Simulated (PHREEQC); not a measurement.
Model water analysis in mg/L, 10 °C, pH 3.61, pe 9.1:

```tsv
constituent	mg/L
Na	18.2
K	39.1
Ca	302
Mg	77.4
Cl	154
S(6) as SO4	548
Cu(2)	0.193
O(0) (dissolved oxygen)	1.21
```

Cl is adjusted to close the charge balance.
Valence states are taken as typed.

Equilibrium calculation in PHREEQC: ion-association model, wateq4f.dat.

### Question
Give the saturation index SI = log(IAP/K) of Epsomite (MgSO4:7H2O), Gypsum (CaSO4:2H2O), Chalcanthite (CuSO4:5H2O), before anything precipitates. Which could form?

### Answer
Epsomite -3.27; Gypsum -0.56; Chalcanthite -5.86. All of them are undersaturated. (pH 3.61.)

Constants without temperature data keep their 25 °C values here.

A positive SI says that a solid can form, not how fast.
